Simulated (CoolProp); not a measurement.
The fluid at 416.32 K and 5.06 MPa (liquid) is heated at constant pressure to 498.3 K. The same conditions are run with several fluids, on thermodynamics alone (safety and materials aside).

Model: reference Helmholtz-energy equation of state of each fluid (R114: Platzer 1990; R123: Younglove 1994; acetone: Lemmon 2006; n-hexane: Thol 2019; o-xylene: Zhou 2012), in CoolProp. The equations of Platzer and Polt are older, rougher fits.

```tsv
fluid	heat (kJ/kg)	final phase	final density (kg/m³)
R114	125	supercritical	?
R123	?	supercritical	351
acetone	239	liquid	463
n-hexane	?	liquid	423
o-xylene	189	liquid	696
```

**Question.** Complete the blanks.

**Answer.** 
- R114, final density (kg/m³): 309
- R123, heat (kJ/kg): 146
- n-hexane, heat (kJ/kg): 255
